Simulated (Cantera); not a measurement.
A freely propagating, adiabatic, planar premixed flame of C₂H₆ : O₂ : N₂ = 1 : 2.33 : 10.3 (molar parts), equivalence ratio 1.5, unburnt at 700 K and 1500 Torr; mixture-averaged transport, grid criteria slope 0.08 and curve 0.16, no radiation.

Model: GRI-Mech 3.0 (53 species, 325 reactions), integrated in Cantera. Burning velocities carry a grid error of a few per cent, more on coarse grids.

Task: Predict: laminar burning velocity; thermal thickness; peak x(C₂H₂); peak x(HO₂); peak x(O).

Result: 
```
Quantity                     Result
------------------------  ---------
laminar burning velocity  74.1 cm/s
thermal thickness          0.268 mm
peak x(C₂H₂)                0.00546
peak x(HO₂)                0.000415
peak x(O)                  0.000145
```
